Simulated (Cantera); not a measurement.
A perfectly stirred reactor is fed with CH4 : H2O = 1 : 0.58 (molar parts), at 135 Torr; it is held at 1850 K, and followed from long to short residence time.

Detailed kinetics in Cantera: GRI-Mech 3.0 (53 species, 325 reactions). GRI-Mech 3.0 stops at C3 and has no aromatics, soot or wall deposition, so with more carbon than oxygen in the feed, carbon stays in small species such as C2H2 where larger ones or solid carbon would form.

Q: What does this change do: temperature 1850 to 1400 K?

A: 
```csv
quantity,before,after
x(CH4) at τ = 1.40 s,0.0143,0.550
x(H2O) at τ = 1.40 s,0.0400,0.349
x(CH2CO) at τ = 1.40 s,1.06e-5,8.57e-6
x(HCO) at τ = 1.40 s,1.84e-8,3.21e-11
x(H2O2) at τ = 1.40 s,<1e-12,<1e-12
x(CH4) at τ = 30.0 ms,0.0870,0.632
x(H2O) at τ = 30.0 ms,0.205,0.367
x(CH2CO) at τ = 30.0 ms,9.41e-5,1.77e-9
x(HCO) at τ = 30.0 ms,6.77e-8,7.44e-12
x(H2O2) at τ = 30.0 ms,4.46e-12,<1e-12
```
